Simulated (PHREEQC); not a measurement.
Consider water at 25 °C with 0.0033 mol KOH, 8.1e-05 mol Na2SiO3 and 0.0012 mol K3PO4 per kg of water. Closed to the air; pH follows from the charge balance.

All values are PHREEQC results (ion-association model, phreeqc.dat), not measurements.

Give the saturation index SI = log(IAP/K) of Quartz (SiO2), Chalcedony (SiO2), SiO2(a) (SiO2), before anything precipitates. Which could form?

Quartz -1.93; Chalcedony -2.36; SiO2(a) -3.20. All of them are undersaturated. (pH 11.59.)

A positive SI says that a solid can form, not how fast.
